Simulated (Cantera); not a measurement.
Input: 1 mol Si3N4, 1 mol CO2, 1.1 mol H2.

Cantera equilibrium calculation (NASA polynomials, part measured and part estimated; ideal gas, pure solids and liquids). Candidate condensed phases: C, C6H6, C7H8, C8H18, H2O, Si, SiC, SiO2, Si2N2O, Si3N4; 151 gas species. Mutual solubility and eutectic melting of coexisting phases are not modelled. The tables hold silica as quartz up to 1696 K and as liquid above; real silica turns to tridymite and cristobalite and melts near 1996 K. Rates play no part.

Stable condensed phases, one row left out:

```
T in K \ P in Pa
            0.10    0.50     2.5      13      63     320    1600    7900   40000  200000 1000000
   1575        A       B       B       C       C       C       C       D       D       D       E
   1525        B       B       B       C       C       C       D       D       D       E       E
   1475        B       B       C       C       C       C       D       D       D       E       E
   1425        B       C       C       C       C       D       D       D       D       E       E
   1375        C       C       C       C       D       D       D       D       E       E       E
   1325        C       C       C       C       D       D       D       E       E       E       E
   1275        C       C       C       D       D       D       D       E       E       E       E
   1225        C       C       D       D       D       D       E       E       E       E       E
   1125        D       D       D       D       D       E       E       E       E       E       E
   1075        D       D       D       D       E       E       E       E       E       E       E
   1025        D       D       D       E       E       E       E       E       E       E       E
    975        D       D       E       E       E       E       E       E       E       E       E
    925        D       E       E       E       E       E       E       E       E       E       E
```

A: SiC; B: Si + SiC; C: SiC + Si2N2O; D: C + Si2N2O; E: C + SiO2 + Si2N2O.

Task: Give the row for 1175 K.

Result: 0.10: SiC + Si2N2O; 0.50: C + Si2N2O; 2.5: C + Si2N2O; 13: C + Si2N2O; 63: C + Si2N2O; 320: C + Si2N2O; 1600: C + SiO2 + Si2N2O; 7900: C + SiO2 + Si2N2O; 40000: C + SiO2 + Si2N2O; 200000: C + SiO2 + Si2N2O; 1000000: C + SiO2 + Si2N2O.
